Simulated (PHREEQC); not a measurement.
A solution holds 0.00019 mol Ni(NO3)2, 6.3e-06 mol NaCl and 0.00057 mol MnSO4 per kg of water, at 25 °C. Closed to the air; pH follows from the charge balance.

Model: ion-association model, wateq4f.dat, run in PHREEQC.

Give the saturation index SI = log(IAP/K) of Ni(OH)2 (Ni(OH)2), Morenosite (NiSO4:7H2O), Pyrochroite (Mn(OH)2), before anything precipitates. Which could form?

Ni(OH)2 -1.24; Morenosite -4.86; Pyrochroite -5.16. All of them are undersaturated. (pH 6.70.)

A positive SI says that a solid can form, not how fast.
